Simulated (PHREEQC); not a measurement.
Model water analysis in mg/L, 70 °C, pH 6.61, pe 0.5:

```
constituent          mg/L
------------------  -----
Na                   1440
K                    1.05
Ca                    373
Mg                     80
Cl                   2870
S(6) as SO4           352
Alkalinity as HCO3   30.7
Zn                   16.2
Li                  0.301
Si as SiO2           1.66
Ba                   2.75
```

Valence states are taken as typed.

The numbers come from PHREEQC with the ion-association model, phreeqc.dat.

- ionic strength = 0.100 mol/kgw
- specific conductance = 19500 µS/cm
- density = 0.982 g/cm³
- charge-balance error = -0.2 %

```csv
species,molality,activity,log γ
Cl-,0.0813,0.0609,-0.126
Na+,0.0626,0.0481,-0.115
Ca+2,0.00876,0.00314,-0.445
Mg+2,0.00279,0.00105,-0.426
SO4-2,0.00228,0.000779,-0.466
CaSO4,0.000570,0.000584,0.010
MgSO4,0.000511,0.000523,0.010
```

Precipitation was switched off in this run. The solution is supersaturated, for example in Barite, so a real one may precipitate; this is no full list. Complexes and solids missing from the database can't appear. Away from 25 °C the constants follow the database's enthalpies or fits; those with neither stay at their 25 °C values.
